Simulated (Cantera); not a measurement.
# Equilibrium for titanium nitride, carbide and oxide coatings: Ti(NMe2)4 + H2O + H2 + CH4

A closed system holds: 1 mol Ti(NMe2)4, a varied amount of H2O, 100 mol H2, 0.13 mol CH4, held at 1775 °C and 0.150 bar.

Cantera equilibrium calculation (NASA polynomials, part measured and part estimated; ideal gas, pure solids and liquids). Candidate condensed phases: C, C6H6, C7H8, C8H18, H2O, Ti, TiC, TiN, TiO, TiO2, Ti2O3, Ti3O5, Ti4O7; 139 gas species. The feed counts by its element totals alone. Mutual solubility and eutectic melting of coexisting phases are not modelled. TiN, TiC: taken at fixed stoichiometry. Condensed phases not in the tables: Magnéli phases beyond Ti4O7, solid solutions among these carbides, nitrides and lower oxides. Kinetics and transport are ignored.

```json
[
 {"n(H2O) (mol)": "3.3", "log p H2": "-0.85", "log p H2O": "-7.25", "log p CO": "-2.39", "log p N2": "-2.64", "log p H": "-3.07", "log p HCN": "-3.49", "n C(graphite)": "3.31", "n TiC(s)": "1.000", "n TiN(s)": "0", "n Ti2O3(s)": "0", "n Ti3O5(s)": "0", "n Ti4O7(l)": "0"},
 {"n(H2O) (mol)": "4.1", "log p H2": "-0.85", "log p H2O": "-7.16", "log p CO": "-2.30", "log p N2": "-2.64", "log p H": "-3.07", "log p HCN": "-3.50", "n C(graphite)": "2.50", "n TiC(s)": "1.000", "n TiN(s)": "0", "n Ti2O3(s)": "0", "n Ti3O5(s)": "0", "n Ti4O7(l)": "0"},
 {"n(H2O) (mol)": "5.1", "log p H2": "-0.85", "log p H2O": "-7.08", "log p CO": "-2.21", "log p N2": "-2.65", "log p H": "-3.08", "log p HCN": "-3.50", "n C(graphite)": "1.50", "n TiC(s)": "1.000", "n TiN(s)": "0", "n Ti2O3(s)": "0", "n Ti3O5(s)": "0", "n Ti4O7(l)": "0"},
 {"n(H2O) (mol)": "6.4", "log p H2": "-0.86", "log p H2O": "-6.99", "log p CO": "-2.12", "log p N2": "-2.66", "log p H": "-3.08", "log p HCN": "-3.51", "n C(graphite)": "0.196", "n TiC(s)": "1.000", "n TiN(s)": "0", "n Ti2O3(s)": "0", "n Ti3O5(s)": "0", "n Ti4O7(l)": "0"},
 {"n(H2O) (mol)": "7.9", "log p H2": "-0.86", "log p H2O": "-5.24", "log p CO": "-2.04", "log p N2": "-2.73", "log p H": "-3.08", "log p HCN": "-5.22", "n C(graphite)": "0", "n TiC(s)": "0.229", "n TiN(s)": "0.770", "n Ti2O3(s)": "0", "n Ti3O5(s)": "0", "n Ti4O7(l)": "0"},
 {"n(H2O) (mol)": "9.9", "log p H2": "-0.86", "log p H2O": "-3.52", "log p CO": "-2.04", "log p N2": "-2.65", "log p H": "-3.08", "log p HCN": "-6.89", "n C(graphite)": "0", "n TiC(s)": "0", "n TiN(s)": "0", "n Ti2O3(s)": "0.500", "n Ti3O5(s)": "0", "n Ti4O7(l)": "0"},
 {"n(H2O) (mol)": "12", "log p H2": "-0.87", "log p H2O": "-2.62", "log p CO": "-2.05", "log p N2": "-2.65", "log p H": "-3.08", "log p HCN": "-7.82", "n C(graphite)": "0", "n TiC(s)": "0", "n TiN(s)": "0", "n Ti2O3(s)": "0", "n Ti3O5(s)": "0.333", "n Ti4O7(l)": "0"},
 {"n(H2O) (mol)": "15", "log p H2": "-0.88", "log p H2O": "-2.26", "log p CO": "-2.06", "log p N2": "-2.66", "log p H": "-3.09", "log p HCN": "-8.21", "n C(graphite)": "0", "n TiC(s)": "0", "n TiN(s)": "0", "n Ti2O3(s)": "0", "n Ti3O5(s)": "0", "n Ti4O7(l)": "0.250"},
 {"n(H2O) (mol)": "19", "log p H2": "-0.89", "log p H2O": "-2.02", "log p CO": "-2.07", "log p N2": "-2.67", "log p H": "-3.09", "log p HCN": "-8.49", "n C(graphite)": "0", "n TiC(s)": "0", "n TiN(s)": "0", "n Ti2O3(s)": "0", "n Ti3O5(s)": "0", "n Ti4O7(l)": "0.250"}
]
```
log p: log10 of the partial pressure in bar; n: condensed amount in mol.

From 3.3 mol H2O to 6.4 mol H2O the condensed part is C(graphite) + TiC(s). At 7.9 mol H2O the condensed part is TiC(s) + TiN(s). At 9.9 mol H2O the condensed part is Ti2O3(s). At 12 mol H2O the condensed part is Ti3O5(s). From 15 mol H2O to 19 mol H2O the condensed part is Ti4O7(l). The main Ti-bearing gas is Ti at 3.3 mol H2O and TiO2 at 19 mol H2O.
